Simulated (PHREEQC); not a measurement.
Consider water at 25 °C with 0.00099 mol/kgw NaOH, 0.00011 mol/kgw NaAlO2, 0.013 mol/kgw Na2CO3 and 0.0025 mol/kgw NaCl. Closed to the air; pH follows from the charge balance.

All values are PHREEQC results (ion-association model, phreeqc.dat), not measurements.

Task: Give the saturation index SI = log(IAP/K) of Halite (NaCl), Al(OH)3(a) (Al(OH)3), Gibbsite (Al(OH)3), before anything precipitates. Which could form?

Result: Halite -5.89; Al(OH)3(a) -3.35; Gibbsite -0.66. All of them are undersaturated. (pH 11.18.)

A positive SI says that a solid can form, not how fast.
